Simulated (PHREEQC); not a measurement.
**Reverse-osmosis reject (model solution)**

Synthetic water in mg/kgw, 15 °C, pH 6.81:

```
constituent           mg/kgw
------------------  --------
Na                      1090
K                        136
Ca                       339
Mg                       329
Cl                      2880
S(6) as SO4              720
Alkalinity as HCO3  2.74e-06
Li                     0.104
Ba                      2.75
```

Valence states are taken as typed.

The numbers come from PHREEQC with the Pitzer model, pitzer.dat.

Q: Give the saturation index SI = log(IAP/K) of Kieserite (MgSO4:H2O), Halite (NaCl), Thenardite (Na2SO4), Gypsum (CaSO4:2H2O), before anything precipitates. Which could form?

A: Kieserite -4.95; Halite -4.20; Thenardite -5.35; Gypsum -0.69. All of them are undersaturated.

A positive SI says that a solid can form, not how fast.
